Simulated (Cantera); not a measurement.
A Cantera script and its output.

```python
import numpy as np
import cantera as ct

gas = ct.Solution("gri30.yaml")
gas.TPX = 1175, 190000, {'C2H4': 0.014, 'O2': 0.0027, 'N2': 1}
inlet = ct.Reservoir(gas, clone=True)

reactor = ct.IdealGasConstPressureReactor(gas, energy="off", clone=False)
exhaust = ct.Reservoir(gas, clone=True)
tau = [2.1, 0.87, 0.36, 0.15, 0.059, 0.024, 0.0099, 0.004][0]
for a, b in ((inlet, reactor), (reactor, exhaust)):
    ct.MassFlowController(a, b, mdot=lambda t: reactor.mass / tau)
net = ct.ReactorNet([reactor])
show = ['C2H4', 'O2', 'CH4', 'NO', 'N2O']

rows = []
print(f"{'tau/s':>10s}{'T/K':>9s}" + "".join(f"{s:>11s}" for s in show))
for tau in [2.1, 0.87, 0.36, 0.15, 0.059, 0.024, 0.0099, 0.004]:
    net.initial_time = 0.0
    net.advance(30 * tau)
    before = gas.X
    net.advance(40 * tau)
    drift = np.max(np.abs(gas.X - before) / (gas.X + 1e-9))
    rows.append([gas.T, *gas[show].X, drift])
    print(f"{tau:10.3e}{gas.T:9.1f}" + "".join(f"{x:11.3e}" for x in gas[show].X))
```

It prints:

```
     tau/s      T/K       C2H4         O2        CH4         NO        N2O
 2.100e+00   1175.0  3.922e-03  5.898e-05  2.037e-03  5.471e-11  5.958e-10
 8.700e-01   1175.0  4.647e-03  9.157e-05  1.899e-03  8.935e-11  7.541e-10
 3.600e-01   1175.0  5.633e-03  1.414e-04  1.698e-03  1.458e-10  8.701e-10
 1.500e-01   1175.0  6.834e-03  2.169e-04  1.432e-03  2.376e-10  9.241e-10
 5.900e-02   1175.0  8.206e-03  3.428e-04  1.106e-03  3.955e-10  9.137e-10
 2.400e-02   1175.0  9.436e-03  5.348e-04  8.020e-04  6.103e-10  8.460e-10
 9.900e-03   1175.0  1.047e-02  8.196e-04  5.495e-04  8.169e-10  7.282e-10
 4.000e-03   1175.0  1.138e-02  1.213e-03  3.503e-04  8.790e-10  5.629e-10
```

Computed with Cantera and GRI-Mech 3.0 (53 species, 325 reactions). GRI-Mech 3.0 was tuned for natural gas; its chemistry of ethylene as a main component is partial and can be far from experiment. GRI-Mech 3.0 stops at C3 and has no aromatics, soot or wall deposition, so with more carbon than oxygen in the feed, carbon stays in small species such as C2H2 where larger ones or solid carbon would form.
